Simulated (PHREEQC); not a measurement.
**Ultrapure water in contact with air or piping**

Synthetic water in mg/L, 65 °C, pH 5.67, pe 9.4:

```tsv
constituent	mg/L
Na	0.0993
K	0.0368
Ca	0.0893
Mg	0.00672
Cl	0.0348
S(6) as SO4	0.066
Alkalinity as HCO3	0.503
Cd	0.000257
Li	0.000847
B	6.94e-05
Ba	0.00101
```

Na is adjusted to close the charge balance.
Valence states are taken as typed.

Equilibrium calculation in PHREEQC: ion-association model, phreeqc.dat.

Each row changes one thing in this solution. Precipitation was switched off in this run.

```tsv
case	ionic strength (mol/kgw)	CO2 (mol/kgw)	HCO3- (mol/kgw)	CaHCO3+ (mol/kgw)	HSO4- (mol/kgw)	CO3-2 (mol/kgw)	SI of Barite (BaSO4)	SI of Otavite (CdCO3)
as made	1.60e-5	4.36e-5	1.03e-5	3.91e-10	3.79e-10	3.60e-10	-4.75	-6.00
pH from 5.67 to 5.5 at the same alkalinity	1.70e-5	7.11e-5	1.14e-5	4.31e-10	5.60e-10	2.68e-10	-4.76	-6.13
temperature from 65 to 60 °C at the same typed pH	1.60e-5	4.29e-5	1.03e-5	3.83e-10	3.31e-10	3.53e-10	-4.73	-6.01
pH from 5.67 to 5.97 at the same alkalinity	1.49e-5	1.95e-5	9.20e-6	3.49e-10	1.90e-10	6.40e-10	-4.75	-5.75
```

Away from 25 °C the constants follow the database's enthalpies or fits; those with neither stay at their 25 °C values.
